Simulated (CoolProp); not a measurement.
The fluid at 298.15 K and 0.124 MPa is throttled through a valve to 0.0479 MPa with no heat exchange. The same conditions are run with several fluids, on thermodynamics alone (safety and materials aside).

The numbers come from the reference Helmholtz-energy equation of state of each fluid (R114: Platzer 1990; isobutene: Lemmon 2005; R1234yf: Lemmon 2022; c-C4F8 (RC318): Platzer 1990; ammonia: Gao 2020) in CoolProp. The equations of Platzer and Polt are older, rougher fits.

Q: Rank R114, isobutene, R1234yf, c-C4F8 (RC318), ammonia by temperature change (K), highest first.

A: c-C4F8 (RC318) (-1.2), R1234yf (-1.4), R114 (-1.5), isobutene (-2.1), ammonia (-2.2)

```csv
fluid,final density (kg/m³)
R114,3.37
isobutene,1.11
R1234yf,2.24
c-C4F8 (RC318),3.94
ammonia,0.333
```
